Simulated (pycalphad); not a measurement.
Mn-Ti solution, phase bcc, at 927 °C; mixing quantities and activities refer to the pure elements in the same phase at that temperature, stable or not. Over part of the range this solution is metastable.

All values are pycalphad results on the COST 507 light-alloy database (1999) (1 atm), not direct measurements. The data set is of 1999 and partly superseded.

```csv
x(Ti),ΔH mix (kJ/mol),ΔG mix (kJ/mol),excess S (J/mol/K),a(Mn),a(Ti),stable as one phase?
0.02,-0.47,-0.98,-0.39,0.980,0.0198,no: β-Mn
0.05,-1.14,-1.98,-0.95,0.950,0.0501,no: β-Mn
0.1,-2.15,-3.24,-1.80,0.898,0.102,no: α-Mn
0.3,-4.94,-6.01,-4.19,0.694,0.315,no: LAVES_C14
0.4,-5.60,-6.57,-4.79,0.594,0.421,no: BETA_TIMN + LAVES_C14
0.5,-5.79,-6.71,-4.99,0.498,0.523,no: ALPHA_TIMN
0.6,-5.51,-6.47,-4.79,0.403,0.622,no: ALPHA_TIMN + bcc
0.7,-4.78,-5.84,-4.20,0.309,0.717,no: ALPHA_TIMN + bcc
0.8,-3.61,-4.77,-3.20,0.213,0.810,yes
0.9,-2.01,-3.10,-1.80,0.112,0.903,yes
0.95,-1.06,-1.90,-0.95,0.0578,0.951,yes
0.98,-0.44,-0.94,-0.39,0.0236,0.980,yes
```
